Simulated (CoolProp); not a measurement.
The fluid at 326.2 K and 0.00535 MPa flows at 2.9 m/s in a round tube of 20 mm bore and 0.25 µm roughness, fully developed (64/Re and Nu = 3.66 if laminar; Colebrook and Gnielinski if turbulent). The same conditions are run with several fluids, on thermodynamics alone (safety and materials aside).

Values from CoolProp's reference Helmholtz-energy equation of state of each fluid (toluene: Lemmon 2006; C2F6 (R116): Lemmon 2006; methane: Setzmann 1991; R1234ze(E): Thol 2016; oxygen: Schmidt 1985).

Rank toluene, C2F6 (R116), methane, R1234ze(E), oxygen by Reynolds number, highest first.

toluene (1390), C2F6 (R116) (1030), R1234ze(E) (966), oxygen (166), methane (152)

```csv
fluid,Darcy friction factor,pressure drop (Pa/m),heat-transfer coefficient (W/(m² K)),mass flow (kg/h)
toluene,0.0459,1.76,2.36,0.598
C2F6 (R116),0.0623,3.57,3.10,0.893
methane,0.421,2.80,6.97,0.104
R1234ze(E),0.0663,3.14,2.96,0.738
oxygen,0.386,5.12,5.21,0.207
```

Above 300 K oxygen's equation is extrapolated.

Transport values come from each fluid's own correlations; those of C2F6 (R116), R1234ze(E) are estimates that may be off by 10 % or more.
